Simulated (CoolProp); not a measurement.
A single-stage vapour-compression cycle with the fluid: evaporating at 307.15 K (dew point), condensing at 361.15 K (bubble point), superheat 10 K, subcooling 2 K, compressor efficiency 0.9, no pressure losses. The same conditions are run with several fluids, on thermodynamics alone (safety and materials aside).

The numbers come from the reference Helmholtz-energy equation of state of each fluid (propane: Lemmon 2009; cyclopentane: Gedanitz 2015; n-perfluorohexane: Gao 2022; acetone: Lemmon 2006; R142b: Lemmon 2006; fluoroethane (R161): Wu 2012) in CoolProp.

| fluid | cooling COP | pressure ratio | discharge temperature (K) | refrigerating effect (kJ/kg) | volumetric capacity (kJ/m³) |
|---|---|---|---|---|---|
| propane | 2.86 | 3.05 | 377.2 | 168 | 4090 |
| cyclopentane | 4.34 | 5.21 | 372.5 | 309 | 501 |
| n-perfluorohexane | 3.00 | 6.03 | 361.1 | 41.8 | 237 |
| acetone | 4.42 | 6.05 | 389.5 | 423 | 427 |
| R142b | 3.79 | 3.70 | 373.0 | 131 | 2440 |
| fluoroethane (R161) | 3.31 | 3.27 | 388.3 | 202 | 5210 |

The compression ends wet for: n-perfluorohexane.
